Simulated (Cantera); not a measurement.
Charge: 1 mol Ti(NMe₂)₄, 0.85 mol C₃H₈, 7.8 mol N₂, at 0.133 bar.

Method: chemical equilibrium by Gibbs-energy minimisation in Cantera with the NASA 1993 tables (ideal gas, pure condensed phases). Candidate condensed phases: C, C₆H₆, C₇H₈, C₈H₁₈, Ti, TiC, TiN; 93 gas species. The feed counts by its element totals alone. TiN, TiC: taken at fixed stoichiometry. Condensed phases not in the tables: solid solutions among these carbides, nitrides and lower oxides. The numbers say what is thermodynamically allowed, not how fast it happens.

x: gas mole fraction; n: condensed amount in mol.

```
T (K)   x H₂   x N₂     x HCN       x H    x CH₄    x HNC  n C(graphite)  n TiN(s)  n TiC(s)
-----  -----  -----  --------  --------  -------  -------  -------------  --------  --------
1573   0.623  0.376  0.000836   8.79e-5  9.49e-5  1.77e-5           10.5      1.00         0
1598   0.623  0.376       [?]       [?]      [?]      [?]           10.5      1.00         0
1623   0.623  0.376       [?]       [?]      [?]      [?]           10.5      1.00         0
1648   0.610  0.388   0.00133  0.000191  6.65e-5  3.47e-5           9.51         0      1.00
1673   0.610  0.388   0.00153  0.000244  6.02e-5  4.28e-5           9.51         0      1.00
1698   0.610  0.388   0.00176  0.000309  5.47e-5  5.24e-5           9.50         0      1.00
1723   0.610  0.388   0.00202  0.000390  4.98e-5  6.39e-5           9.49         0      1.00
1748   0.609  0.388   0.00230  0.000488  4.55e-5  7.73e-5           9.49         0      1.00
1773   0.609  0.387   0.00261  0.000608  4.17e-5  9.31e-5           9.48         0      1.00
```

What belongs in the gaps?


- 1623, x HCN: 0.00114
- 1623, x H: 0.000149
- 1623, x CH₄: 7.66e-5
- 1623, x HNC: 2.78e-5
- 1598, x HCN: 0.000978
- 1598, x H: 0.000115
- 1598, x CH₄: 8.51e-5
- 1598, x HNC: 2.23e-5
